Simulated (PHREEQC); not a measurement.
A made-up water analysis in mg/kgw, 25 °C, pH 3.53:

```tsv
constituent	mg/kgw
Na	3040
K	270
Ca	560
Mg	292
Cl	1730
S(6) as SO4	7040
Br	24.4
B	21.4
```

Valence states are taken as typed.

Computed with PHREEQC (Pitzer model, pitzer.dat).

Task: Give the saturation index SI = log(IAP/K) of Thenardite (Na2SO4), Glauberite (Na2Ca(SO4)2), Boric_acid,s (B(OH)3), Arcanite (K2SO4), Hexahydrite (MgSO4:6H2O), before anything precipitates. Which could form?

Result: Thenardite -3.64; Glauberite -3.10; Boric_acid,s -2.68; Arcanite -4.65; Hexahydrite -2.93. All of them are undersaturated. (pH 3.53.)
